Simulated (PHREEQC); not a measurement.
Consider water at 45 °C with 0.21 mol/kgw ZnSO4, 0.0044 mol/kgw NaOH and 0.00023 mol/kgw HCl. Closed to the air; pH follows from the charge balance.

All values are PHREEQC results (ion-association model, wateq4f.dat), not measurements.

Q: Give the saturation index SI = log(IAP/K) of Zincite(c) (ZnO), Goslarite (ZnSO4:7H2O), before anything precipitates. Which could form?

A: Zincite(c) +3.06; Goslarite -1.69. Supersaturated: Zincite(c). (pH 7.41.)

At this temperature some constants are extrapolated from 25 °C, and those without enthalpy data are left unchanged.

A positive SI says that a solid can form, not how fast.
